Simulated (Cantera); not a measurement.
Feed: 1 mol Si, 3.3 mol Br₂, 5.8 mol H₂, at 600 K and 41000 Pa.

Equilibrium computed with Cantera from the NASA thermochemical tables; the gas is ideal and each condensed phase is pure. Candidate condensed phases: Br₂, Si; 19 gas species. Rates play no part.

Base state: H₂ 0.556, HBr 0.321, SiBr₄ 0.123 (mole fractions); condensed: gas only.

Question: What changes in the equilibrium state with this change: temperature from 600 K to 1498 K?

Answer: 
| species | before | after |
|---|---|---|
| H₂ | 0.556 | 0.460 |
| HBr | 0.321 | 0.422 |
| SiBr₂ | <1e-9 | 0.0533 |
| SiBr₄ | 0.123 | 0.0478 |
| SiBr₃ | <1e-9 | 0.0116 |
| Br | <1e-9 | 0.00169 |
| SiH₂Br₂ | <1e-9 | 0.000113 |
| H | <1e-9 | 1.82e-5 |
| Br₂ | <1e-9 | 1.34e-5 |
| SiHBr₃ | 2.97e-6 | 0.00335 |
The tables' values for SiBr₃ are old estimates; treat these amounts as uncertain.
